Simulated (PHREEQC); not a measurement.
PHREEQC input (ion-association model, wateq4f.dat):

```
SOLUTION_SPECIES
  PO4-3 + 3H+ = H3PO4  # constants of phreeqc.dat
    -log_k 21.721
    -delta_h -10.1 kJ
SOLUTION 1
  temp 25
  units mol/kgw
  pH 7 charge
  Se(4) 0.00058
  P 0.0058
  Cl 0.000118
  Ca 5.9e-05
END
```

Output:

```
Initial solution 1.

-----------------------------Solution composition------------------------------

	Elements           Molality       Moles

	Ca                5.900e-05   5.900e-05
	Cl                1.180e-04   1.180e-04
	P                 5.800e-03   5.800e-03
	Se(4)             5.800e-04   5.800e-04

----------------------------Description of solution----------------------------

                                       pH  =   2.424      Charge balance
                                       pe  =   4.000
                        Activity of water  =   1.000
                 Ionic strength (mol/kgw)  =   4.186e-03
                       Mass of water (kg)  =   1.000e+00
                 Total alkalinity (eq/kg)  =  -6.960e-03
                       Temperature (°C)  =  25.00
                  Electrical balance (eq)  =  -3.828e-15
 Percent error, 100*(Cat-|An|)/(Cat+|An|)  =  -0.00
                               Iterations  =  10
                                  Total H  = 1.110310e+02
                                  Total O  = 5.553116e+01

----------------------------Distribution of species----------------------------

                                               Log       Log       Log    mole V
   Species          Molality    Activity  Molality  Activity     Gamma  cm³/mol

   H+              4.018e-03   3.769e-03    -2.396    -2.424    -0.028      0.00
   OH-             2.850e-12   2.655e-12   -11.545   -11.576    -0.031     (0)
   H2O             5.551e+01   9.998e-01     1.744    -0.000     0.000     18.07
Ca            5.900e-05
   Ca+2            5.492e-05   4.179e-05    -4.260    -4.379    -0.119     (0)
   CaH2PO4+        4.083e-06   3.814e-06    -5.389    -5.419    -0.030     (0)
   CaHPO4          1.345e-09   1.346e-09    -8.871    -8.871     0.000     (0)
   CaOH+           1.968e-15   1.840e-15   -14.706   -14.735    -0.029     (0)
   CaPO4-          9.045e-16   8.449e-16   -15.044   -15.073    -0.030     (0)
Cl            1.180e-04
   Cl-             1.180e-04   1.100e-04    -3.928    -3.959    -0.031     (0)
H(0)          2.010e-16
   H2              1.005e-16   1.006e-16   -15.998   -15.997     0.000     (0)
O(0)          0.000e+00
   O2              0.000e+00   0.000e+00   -60.386   -60.385     0.000     (0)
P             5.800e-03
   H2PO4-          3.818e-03   3.567e-03    -2.418    -2.448    -0.030     (0)
   H3PO4           1.977e-03   1.979e-03    -2.704    -2.703     0.000     (0)
   CaH2PO4+        4.083e-06   3.814e-06    -5.389    -5.419    -0.030     (0)
   HPO4-2          7.733e-08   5.875e-08    -7.112    -7.231    -0.119     (0)
   CaHPO4          1.345e-09   1.346e-09    -8.871    -8.871     0.000     (0)
   CaPO4-          9.045e-16   8.449e-16   -15.044   -15.073    -0.030     (0)
   PO4-3           1.304e-17   7.027e-18   -16.885   -17.153    -0.268     (0)
Se(4)         5.800e-04
   H2SeO3          3.850e-04   3.854e-04    -3.415    -3.414     0.000     (0)
   HSeO3-          1.950e-04   1.818e-04    -3.710    -3.740    -0.030     (0)
   SeO3-2          2.017e-10   1.525e-10    -9.695    -9.817    -0.121     (0)

------------------------------Saturation indices-------------------------------

  Phase               SI** log IAP   log K(298 K,   1 atm)

  CaSeO3           -8.60    -14.20   -5.60  CaSeO3
  H2(g)           -12.85    -16.00   -3.15  H2
  H2O(g)           -1.51     -0.00    1.51  H2O
  Hydroxyapatite  -30.47    -33.89   -3.42  Ca5(PO4)3OH
  O2(g)           -57.49    -60.39   -2.89  O2
  Portlandite     -22.33      0.47   22.80  Ca(OH)2
  SeO2             -6.28    -14.66   -8.38  SeO2

**For a gas, SI = log10(fugacity). Fugacity = pressure * phi / 1 atm.
  For ideal gases, phi = 1.
```

This is a speciation only: nothing precipitates in the calculation. H3PO4, which wateq4f.dat lacks, is added to it with the constant of phreeqc.dat. Rows of some solids may be left out of the saturation table. The pe isn't typed and stays at its default of 4, so the indices of metals, sulfur and redox gases mean little.
